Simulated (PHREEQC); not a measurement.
Part of a PHREEQC output (ion-association model, phreeqc.dat) (species under 1e-09 mol/kgw left out):

```
Initial solution 1.

-----------------------------Solution composition------------------------------

	Elements           Molality       Moles

	Cl                6.100e-03   6.100e-03
	F                 3.100e-03   3.100e-03
	K                 6.100e-03   6.100e-03
	S(6)              3.600e-04   3.600e-04
	Zn                3.600e-04   3.600e-04

----------------------------Description of solution----------------------------

                                       pH  =   2.923      Charge balance
                                       pe  =   4.000
    Specific Conductance (µS/cm,  30°C)  = 1589
                        Density (g/cm³)  =   1.01742
                               Volume (L)  =   0.98345
                        Activity of water  =   1.000
                 Ionic strength (mol/kgw)  =   8.759e-03
                       Mass of water (kg)  =   1.000e+00
                 Total alkalinity (eq/kg)  =  -3.100e-03
                       Temperature (°C)  =  30.00
                           Pressure (atm)  = 500.00
                  Electrical balance (eq)  =   9.606e-18
 Percent error, 100*(Cat-|An|)/(Cat+|An|)  =   0.00
                               Iterations  =   7
                                  Total H  = 1.110155e+02
                                  Total O  = 5.550766e+01

----------------------------Distribution of species----------------------------

                                               Log       Log       Log    mole V
   Species          Molality    Activity  Molality  Activity     Gamma  cm³/mol

   H+              1.301e-03   1.195e-03    -2.886    -2.923    -0.037      0.00
   H2O             5.551e+01   9.997e-01     1.744    -0.000     0.000     17.71
Cl            6.100e-03
   Cl-             6.095e-03   5.531e-03    -2.215    -2.257    -0.042     18.49
   ZnCl+           5.250e-06   4.768e-06    -5.280    -5.322    -0.042     -7.32
   ZnCl2           5.472e-09   5.483e-09    -8.262    -8.261     0.001     92.75
F             3.100e-03
   HF              1.772e-03   1.776e-03    -2.751    -2.751     0.001     13.51
   F-              1.309e-03   1.187e-03    -2.883    -2.925    -0.042     -0.06
   HF2-            7.708e-06   7.003e-06    -5.113    -5.155    -0.042     22.43
   ZnF+            3.014e-06   2.738e-06    -5.521    -5.563    -0.042     (0)
K             6.100e-03
   K+              6.091e-03   5.526e-03    -2.215    -2.258    -0.042     10.56
   KSO4-           8.604e-06   7.842e-06    -5.065    -5.106    -0.040     33.46
S(6)          3.600e-04
   SO4-2           3.252e-04   2.233e-04    -3.488    -3.651    -0.163     13.62
   HSO4-           1.894e-05   1.720e-05    -4.723    -4.764    -0.042     39.65
   KSO4-           8.604e-06   7.842e-06    -5.065    -5.106    -0.040     33.46
   ZnSO4           7.192e-06   7.207e-06    -5.143    -5.142     0.001     20.97
   Zn(SO4)2-2      4.428e-08   3.017e-08    -7.354    -7.520    -0.167     -8.96
Zn            3.600e-04
   Zn+2            3.445e-04   2.367e-04    -3.463    -3.626    -0.163    -21.55
   ZnSO4           7.192e-06   7.207e-06    -5.143    -5.142     0.001     20.97
   ZnCl+           5.250e-06   4.768e-06    -5.280    -5.322    -0.042     -7.32
   ZnF+            3.014e-06   2.738e-06    -5.521    -5.563    -0.042     (0)
   Zn(SO4)2-2      4.428e-08   3.017e-08    -7.354    -7.520    -0.167     -8.96
   ZnCl2           5.472e-09   5.483e-09    -8.262    -8.261     0.001     92.75

------------------------------Saturation indices-------------------------------

  Phase               SI** log IAP   log K(303 K, 500 atm)

  H2(g)           -13.90    -17.26   -3.36  H2
  H2O(g)           -1.22     -0.00    1.22  H2O
  O2(g)           -53.53    -56.71   -3.19  O2
  Sylvite          -5.51     -4.51    1.00  KCl
  Zn(OH)2(e)       -9.16      2.22   11.38  Zn(OH)2

**For a gas, SI = log10(fugacity). Fugacity = pressure * phi / 1 atm.
  For ideal gases, phi = 1.
```

What share of the S does its main species hold, and what mean charge does dissolved S carry?

SO4-2 holds 90 % of the S; over all its species the charge per S is -1.88.

This is a speciation only: nothing precipitates in the calculation. Under pressure, the constants of complexes without a molar volume in the database are unreliable. Rows of some solids may be left out of the saturation table. The pe isn't typed and stays at its default of 4, so the indices of metals, sulfur and redox gases mean little. Solids without a molar volume get a wrong pressure term in the table.
